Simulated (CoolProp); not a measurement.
Vapour-liquid equilibrium of R134a (1) + CF3OCH3 (HFE-143m) (2) at 553 kPa; x and y are mole fractions of (1).

Computed with CoolProp (multi-fluid Helmholtz-energy mixture model, Tillner-Roth 1994 and Akasaka 2012; pair parameters Bell 2016).

```tsv
x	bubble temperature, mixture model (K)	bubble temperature, Raoult's law (K)	y, mixture model	y, Raoult's law
0.05	296.5	296.6	0.059	0.057
0.125	295.9	296.2	0.144	0.142
0.2	295.5	295.8	0.226	0.224
0.275	295.0	295.4	0.305	0.305
0.35	294.6	295.1	0.381	0.384
0.425	294.2	294.7	0.456	0.461
0.5	293.8	294.3	0.530	0.536
0.575	293.5	294.0	0.602	0.610
0.65	293.2	293.6	0.673	0.682
0.725	292.9	293.3	0.744	0.753
0.8	292.7	293.0	0.814	0.822
0.875	292.4	292.6	0.884	0.890
0.95	292.2	292.3	0.954	0.956
```

The largest gap from Raoult's law is -0.5 K in bubble temperature, at x = 0.425. No azeotrope shows between x = 0.05 and 0.95.

Pair parameters are fitted to limited data, so mixtures are less certain than the pure fluids.
